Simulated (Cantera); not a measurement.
Predominance diagram of Ti at 1600 K against the partial pressures of O2 and N2 (log10, bar). Standard-state values (1 bar) from the NASA 1993 polynomials, evaluated with Cantera. Candidates: Ti(β), TiN(s), TiO(s), TiO2(rutile), Ti2O3(s), Ti3O5(s), Ti4O7(s). Only these pure phases compete in this equilibrium. TiN, TiO: taken at fixed stoichiometry. Not in the tables: Magnéli phases beyond Ti4O7, Ti2N.

Task: Which phase is stable at these pairs, and which metal-bearing vapour leads over it? (-22.4, -4.5); (1, -7.9); (-17.2, -9); (-6.8, 0); (-18.5, -4.5); (-1.6, -7.9); (-19.8, -4.5)

Result: 
```csv
log p(O2),log p(N2),phase,chief vapour,log p (bar)
-22.4,-4.5,TiN(s),Ti,-11.8
1,-7.9,TiO2(rutile),TiO2,-10.7
-17.2,-9,Ti2O3(s),TiO,-10.4
-6.8,0,TiO2(rutile),TiO2,-10.7
-18.5,-4.5,Ti2O3(s),TiO,-10.1
-1.6,-7.9,TiO2(rutile),TiO2,-10.7
-19.8,-4.5,TiN(s),TiO,-10.7
```
